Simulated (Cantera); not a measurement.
A Cantera script and what it prints.

```python
import numpy as np
import cantera as ct

gas_names = """
    C CCL CCL2 CCL3 CCL4 CH CHCL CHCL3 CH2 CH2CL2 CH3 CH3CL CH4 C2 C2CL2 C2CL4 C2CL6 C2H C2HCL
    C2H2,acetylene C2H2,vinylidene C2H3,vinyl C2H4 C2H5 C2H6 C3 C3H3,propargyl C3H4,allene C3H4,propyne
    C3H4,cyclo- C3H5,allyl C3H6,propylene C3H6,cyclo- C3H7,n-propyl C3H7,i-propyl C3H8 C4 C4H2
    C4H4,1,3-cyclo- C4H6,butadiene C4H6,2-butyne C4H6,cyclo- C4H8,1-butene C4H8,cis2-buten
    C4H8,tr2-butene C4H8,isobutene C4H8,cyclo- C4H9,n-butyl C4H9,i-butyl C4H9,s-butyl C4H9,t-butyl
    C4H10,isobutane C4H10,n-butane C5 C5H6,1,3cyclo- C5H8,cyclo- C5H10,1-pentene C5H10,cyclo-
    C5H11,pentyl C5H11,t-pentyl C5H12,n-pentane C5H12,i-pentane CH3C(CH3)2CH3 C6H2 C6H5,phenyl C6H6
    C6H10,cyclo- C6H12,1-hexene C6H12,cyclo- C6H13,n-hexyl C7H7,benzyl C7H8 C7H14,1-heptene
    C7H15,n-heptyl C7H16,n-heptane C8H8,styrene C8H10,ethylbenz C8H16,1-octene C8H17,n-octyl
    C8H18,isooctane C8H18,n-octane C9H19,n-nonyl C10H8,naphthale C10H21,n-decyl C12H9,o-bipheny
    C12H10,bipheny CL CL2 H HCL H2
""".split()
cond_names = """
    C(gr) C6H6(L) C7H8(L) C8H18(L),n-octa
""".split()


def load(file, names, dense=False):
    # The tables refer to 1 bar. Condensed volumes are neglected.
    table = {s.name: s for s in ct.Species.list_from_file(file)}
    out = []
    for n in names:
        d = dict(table[n].input_data)
        d["thermo"] = dict(d["thermo"], **{"reference-pressure": 1e5})
        if dense:
            d["equation-of-state"] = {"model": "constant-volume", "density": "1e6 g/cm^3"}
        out.append(ct.Species.from_dict(d))
    return out


gas = ct.Solution(thermo="ideal-gas", species=load("nasa_gas.yaml", gas_names))
cond = {s.name: ct.Solution(thermo="fixed-stoichiometry", species=[s], name=s.name)
        for s in load("nasa_condensed.yaml", cond_names, dense=True)}
atoms = {
    'CH3Cl': {'C': 1, 'H': 3, 'CL': 1},
    'HCl': {'H': 1, 'CL': 1},
    'H2': {'H': 2},
}
top_T = {'C(gr)': 4500}  # K; cautious upper limits of use, not melting points


def equilibrate(T, P, feed):
    n = {}
    for name, mol in feed.items():
        for a, k in atoms[name].items():
            n[a] = n.get(a, 0.0) + k * mol
    gas.TPX = T, P, n
    mass = sum(n.values()) * gas.mean_molecular_weight
    gas.equilibrate("TP")
    valid = [c for c in cond.values() if c.min_temp <= T <= top_T.get(c.name, c.max_temp)]
    mix = ct.Mixture([(gas, mass / gas.mean_molecular_weight)] + [(c, 0.0) for c in valid])
    mix.T, mix.P = T, P
    mix.equilibrate("TP", solver="vcs", rtol=1e-11, max_steps=5000)
    return mix


results = []
feed = {'CH3Cl': 1, 'HCl': 0.068, 'H2': 0.64}  # mol
P = 13332.2  # Pa
for T in [1225, 1325, 1425, 1525, 1625, 1725, 1825, 1925, 2025, 2125, 2225, 2325, 2425]:
    mix = equilibrate(T, P, feed)
    results.append((T, P, feed, dict(zip(mix.species_names, mix.species_moles))))
    x = sorted(zip(gas.X, gas.species_names), reverse=True)
    print(f"T = {T:g} K  P = {P:g} Pa  gas = {mix.phase_moles(0):.4g} mol")
    print("   x: " + "  ".join(f"{s} {v:.3e}" for v, s in x if v > 0.0001))
    print("   condensed (mol): " + ("  ".join(f"{mix.phase(i).name} {mix.phase_moles(i):.4g}"
          for i in range(1, mix.n_phases) if mix.phase_moles(i) > 1e-12) or "none"))
```

Output:

```
T = 1225 K  P = 13332.2 Pa  gas = 2.706 mol
   x: H2 6.047e-01  HCL 3.946e-01  CH4 6.402e-04
   condensed (mol): C(gr) 0.9983
T = 1325 K  P = 13332.2 Pa  gas = 2.707 mol
   x: H2 6.052e-01  HCL 3.945e-01  CH4 3.278e-04
   condensed (mol): C(gr) 0.9991
T = 1425 K  P = 13332.2 Pa  gas = 2.708 mol
   x: H2 6.053e-01  HCL 3.944e-01  CH4 1.841e-04
   condensed (mol): C(gr) 0.9995
T = 1525 K  P = 13332.2 Pa  gas = 2.708 mol
   x: H2 6.054e-01  HCL 3.944e-01  CH4 1.115e-04
   condensed (mol): C(gr) 0.9997
T = 1625 K  P = 13332.2 Pa  gas = 2.708 mol
   x: H2 6.054e-01  HCL 3.943e-01  H 1.503e-04
   condensed (mol): C(gr) 0.9997
T = 1725 K  P = 13332.2 Pa  gas = 2.709 mol
   x: H2 6.052e-01  HCL 3.941e-01  H 3.957e-04  CL 1.995e-04
   condensed (mol): C(gr) 0.9996
T = 1825 K  P = 13332.2 Pa  gas = 2.71 mol
   x: H2 6.048e-01  HCL 3.937e-01  H 9.380e-04  CL 4.656e-04  C2H2,acetylene 1.299e-04
   condensed (mol): C(gr) 0.9992
T = 1925 K  P = 13332.2 Pa  gas = 2.712 mol
   x: H2 6.039e-01  HCL 3.928e-01  H 2.035e-03  CL 9.954e-04  C2H2,acetylene 2.765e-04
   condensed (mol): C(gr) 0.9984
T = 2025 K  P = 13332.2 Pa  gas = 2.716 mol
   x: H2 6.021e-01  HCL 3.912e-01  H 4.090e-03  CL 1.973e-03  C2H2,acetylene 5.449e-04
   condensed (mol): C(gr) 0.997
T = 2125 K  P = 13332.2 Pa  gas = 2.723 mol
   x: H2 5.991e-01  HCL 3.885e-01  H 7.698e-03  CL 3.662e-03  C2H2,acetylene 1.004e-03
   condensed (mol): C(gr) 0.9944
T = 2225 K  P = 13332.2 Pa  gas = 2.735 mol
   x: H2 5.941e-01  HCL 3.840e-01  H 1.367e-02  CL 6.413e-03  C2H2,acetylene 1.743e-03
   condensed (mol): C(gr) 0.9903
T = 2325 K  P = 13332.2 Pa  gas = 2.754 mol
   x: H2 5.863e-01  HCL 3.771e-01  H 2.307e-02  CL 1.066e-02  C2H2,acetylene 2.867e-03
   condensed (mol): C(gr) 0.984
T = 2425 K  P = 13332.2 Pa  gas = 2.783 mol
   x: H2 5.746e-01  HCL 3.668e-01  H 3.716e-02  CL 1.688e-02  C2H2,acetylene 4.486e-03
   condensed (mol): C(gr) 0.9745
```

Method: chemical equilibrium by Gibbs-energy minimisation in Cantera with the NASA 1993 tables (ideal gas, pure condensed phases).
